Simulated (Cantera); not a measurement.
Feed: 1 mol c-C4F8, 0.15 mol H2, held at 2750 K and 0.110 bar.

These are equilibrium values from Cantera (NASA tables, ideal gas, pure condensed phases), not measurements of a reactor. Candidate condensed phases: C, C6H6, C7H8, C8H18; 95 gas species. The feed counts by its element totals alone. The tables' values for C2F4 are old estimates; treat these amounts as uncertain. Gases not in the tables: C2F6 and larger saturated fluorocarbons. Kinetics and transport are ignored.

### Question
What is the equilibrium state?

### Answer
```json
{
  "x(CF2)": "0.455",
  "x(F)": "0.423",
  "x(HF)": "0.0581",
  "x(CF)": "0.0277",
  "x(CF4)": "0.0240",
  "x(CF3)": "0.0120",
  "x(C3)": "0.000153",
  "x(C2F2)": "0.000118",
  "x(C)": "3.43e-5",
  "n(C(graphite))": "1.32 mol",
  "gas_amount": "5.160 mol"
}
```
